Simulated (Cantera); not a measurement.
Charge: 1 mol CHF3, 0.12 mol CH4, 0.095 mol H2, equilibrated at 3448.15 K and 11.0 mbar.

These are equilibrium values from Cantera (NASA tables, ideal gas, pure condensed phases), not measurements of a reactor. Candidate condensed phases: C, C6H6, C7H8, C8H18; 95 gas species. Rates play no part.

Base state: F 0.448, HF 0.233, H 0.163, C 0.0556, C3 0.0463, CF 0.0342, C2 0.0173, H2 0.00106 (mole fractions); condensed: gas only.

Task: What changes in the equilibrium state with this change: pressure from 11.0 mbar to 13.0 Pa?

Result: 
| species | before | after |
|---|---|---|
| F | 0.448 | 0.516 |
| H | 0.163 | 0.286 |
| C | 0.0556 | 0.188 |
| HF | 0.233 | 0.00556 |
| C3 | 0.0463 | 0.000252 |
| CF | 0.0342 | 0.00158 |
| C2 | 0.0173 | 0.00235 |
| C5 | 0.000243 | 2.12e-9 |
| C2H2 (acetylene) | 1.80e-5 | 1.05e-9 |
